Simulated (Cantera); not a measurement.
Reactions in the system Cr-H-N

Standard-state values (1 bar) from the NASA 1993 polynomials, evaluated with Cantera. Values are per mole of reaction as written; species without (g) are pure solids or liquids, kept so even where they would boil at 1 bar.

Cr + CrN → Cr₂N

| T (K) | ΔH° (kJ) | ΔS° (J/K) | ΔG° (kJ) | log10 K |
|---|---|---|---|---|
| 1075 | -6.7 | 5.1 | -12.2 | 0.59 |
| 1100 | -6.5 | 5.3 | -12.3 | 0.58 |
| 1125 | -6.3 | 5.4 | -12.4 | 0.58 |
| 1150 | -6.2 | 5.6 | -12.6 | 0.57 |
| 1175 | -6.0 | 5.7 | -12.7 | 0.57 |

NH₃(g) + 2 Cr → Cr₂N + 3 H(g)

| T (K) | ΔH° (kJ) | ΔS° (J/K) | ΔG° (kJ) | log10 K |
|---|---|---|---|---|
| 1075 | 605.2 | 222.1 | 366.5 | -17.81 |
| 1100 | 605.9 | 222.8 | 360.9 | -17.14 |
| 1125 | 606.7 | 223.4 | 355.3 | -16.50 |
| 1150 | 607.4 | 224.1 | 349.7 | -15.89 |
| 1175 | 608.1 | 224.7 | 344.1 | -15.30 |

3 H₂(g) + 2 Cr₂N → 2 NH₃(g) + 4 Cr

| T (K) | ΔH° (kJ) | ΔS° (J/K) | ΔG° (kJ) | log10 K |
|---|---|---|---|---|
| 1075 | 125.6 | -101.2 | 234.4 | -11.39 |
| 1100 | 124.9 | -101.8 | 236.9 | -11.25 |
| 1125 | 124.2 | -102.4 | 239.5 | -11.12 |
| 1150 | 123.6 | -103.0 | 242.0 | -10.99 |
| 1175 | 123.0 | -103.5 | 244.6 | -10.87 |
